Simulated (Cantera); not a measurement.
Reactions in the system Cr-N-O

Standard-state values (1 bar) from the NASA 1993 polynomials, evaluated with Cantera. Values are per mole of reaction as written; species without (g) are pure solids or liquids, kept so even where they would boil at 1 bar.

Cr + NO₂(g) = O₂(g) + CrN

```
T (K)  ΔH° (kJ)  ΔS° (J/K)  ΔG° (kJ)  log10 K
-----  --------  ---------  --------  -------
300      -151.4      -21.3    -145.1    25.26
375      -150.2      -17.4    -143.6    20.00
525      -148.4      -13.4    -141.3    14.06
675      -147.1      -11.3    -139.5    10.80
825      -146.2      -10.1    -137.9     8.73
975      -145.6       -9.3    -136.5     7.31
1125     -145.2       -9.0    -135.1     6.27
1275     -145.2       -8.9    -133.8     5.48
1425     -145.5       -9.2    -132.4     4.85
1575     -146.1       -9.6    -131.0     4.34
1725     -147.2      -10.3    -129.5     3.92
```

Cr + O₃(g) = CrO₃(g)

```json
[
 {"T (K)": "300", "ΔH° (kJ)": "-434.7", "ΔS° (J/K)": "3.5", "ΔG° (kJ)": "-435.7", "log10 K": "75.87"},
 {"T (K)": "375", "ΔH° (kJ)": "-435.1", "ΔS° (J/K)": "2.2", "ΔG° (kJ)": "-436.0", "log10 K": "60.72"},
 {"T (K)": "525", "ΔH° (kJ)": "-435.9", "ΔS° (J/K)": "0.4", "ΔG° (kJ)": "-436.1", "log10 K": "43.39"},
 {"T (K)": "675", "ΔH° (kJ)": "-436.7", "ΔS° (J/K)": "-0.9", "ΔG° (kJ)": "-436.1", "log10 K": "33.75"},
 {"T (K)": "825", "ΔH° (kJ)": "-437.7", "ΔS° (J/K)": "-2.2", "ΔG° (kJ)": "-435.9", "log10 K": "27.60"},
 {"T (K)": "975", "ΔH° (kJ)": "-438.8", "ΔS° (J/K)": "-3.5", "ΔG° (kJ)": "-435.4", "log10 K": "23.33"},
 {"T (K)": "1125", "ΔH° (kJ)": "-440.2", "ΔS° (J/K)": "-4.8", "ΔG° (kJ)": "-434.8", "log10 K": "20.19"},
 {"T (K)": "1275", "ΔH° (kJ)": "-441.9", "ΔS° (J/K)": "-6.2", "ΔG° (kJ)": "-434.0", "log10 K": "17.78"},
 {"T (K)": "1425", "ΔH° (kJ)": "-444.1", "ΔS° (J/K)": "-7.8", "ΔG° (kJ)": "-432.9", "log10 K": "15.87"},
 {"T (K)": "1575", "ΔH° (kJ)": "-446.9", "ΔS° (J/K)": "-9.7", "ΔG° (kJ)": "-431.6", "log10 K": "14.31"},
 {"T (K)": "1725", "ΔH° (kJ)": "-450.5", "ΔS° (J/K)": "-11.9", "ΔG° (kJ)": "-430.0", "log10 K": "13.02"}
]
```

Cr₂O₃ + 3 O(g) = 2 CrO₃(g)

```tsv
T (K)	ΔH° (kJ)	ΔS° (J/K)	ΔG° (kJ)	log10 K
300	-198.3	-31.0	-189.0	32.91
375	-203.1	-45.4	-186.1	25.92
525	-210.1	-61.2	-178.0	17.71
675	-215.8	-70.7	-168.0	13.00
825	-221.0	-77.7	-156.9	9.93
975	-225.9	-83.2	-144.8	7.76
1125	-230.7	-87.8	-132.0	6.13
1275	-235.6	-91.8	-118.5	4.85
1425	-240.4	-95.4	-104.5	3.83
1575	-245.4	-98.7	-89.9	2.98
1725	-250.4	-101.8	-74.9	2.27
```
